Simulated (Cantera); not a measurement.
Input: 1 mol c-C4F8, 0.1 mol HCl, 3.2 mol H2, at 3102 °C and 750 Torr.

These are equilibrium values from Cantera (NASA tables, ideal gas, pure condensed phases), not measurements of a reactor. Candidate condensed phases: C, C6H6, C7H8, C8H18; 118 gas species. The feed counts by its element totals alone. Kinetics and transport are ignored.

Base state: HF 0.779, F 0.131, CF 0.0300, CF2 0.0198, H 0.0131, Cl 0.0111, C3 0.0107, C 0.00120 (mole fractions); condensed: C(graphite).

Q: What changes in the equilibrium state with this change: HCl from 0.1 to 1.3 mol?

A: 
```json
[
 {"species": "HF", "before": "0.779", "after": "0.738"},
 {"species": "Cl", "before": "0.0111", "after": "0.112"},
 {"species": "F", "before": "0.131", "after": "0.0636"},
 {"species": "HCl", "before": "0.00112", "after": "0.0221"},
 {"species": "CF2", "before": "0.0198", "after": "0.00470"},
 {"species": "CF", "before": "0.0300", "after": "0.0146"},
 {"species": "H", "before": "0.0131", "after": "0.0255"},
 {"species": "C3", "before": "0.0107", "after": "0.0107"},
 {"species": "Cl2", "before": "4.28e-7", "after": "4.35e-5"},
 {"species": "C2HCl", "before": "5.96e-6", "after": "0.000117"},
 {"species": "CCl", "before": "3.83e-6", "after": "3.87e-5"},
 {"species": "CF3", "before": "7.66e-5", "after": "8.86e-6"},
 {"species": "C(graphite), mol", "before": "3.26", "after": "3.40"}
]
```
The tables' values for CCl are old estimates; treat these amounts as uncertain.

Q: What changes in the equilibrium state with this change: c-C4F8 replaced by CH3F?

A: 
| species | before | after |
|---|---|---|
| H2 | 0.000885 | 0.456 |
| H | 0.0131 | 0.297 |
| HF | 0.779 | 0.156 |
| CF2 | 0.0198 | 1.29e-6 |
| C2H2 (acetylene) | 0.000144 | 0.0520 |
| CF | 0.0300 | 0.000221 |
| F | 0.131 | 0.00115 |
| HCl | 0.00112 | 0.0110 |
| Cl | 0.0111 | 0.00476 |
| C3 | 0.0107 | 0.00625 |
| CF3 | 7.66e-5 | <1e-9 |
| C2F2 | 2.87e-5 | 1.56e-9 |
| CH3 | 9.17e-9 | 8.97e-5 |
| C2H3 (vinyl) | 1.72e-9 | 1.41e-5 |
| C3H3 (propargyl) | 3.22e-9 | 2.20e-5 |
| C(graphite), mol | 3.26 | 0 |
